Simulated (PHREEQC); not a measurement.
Solution (25 °C): 2.2 mol LiCl, 2.7 mol SrCl2 and 0.21 mol MgCl2 per kg of water. Closed to the air; pH follows from the charge balance.

The numbers come from PHREEQC with the Pitzer model, pitzer.dat.

Problem. Give the saturation index SI = log(IAP/K) of Bischofite (MgCl2:6H2O), MgCl2_4H2O (MgCl2:4H2O), before anything precipitates. Which could form?

Solution. Bischofite -2.99; MgCl2_4H2O -4.95. All of them are undersaturated.
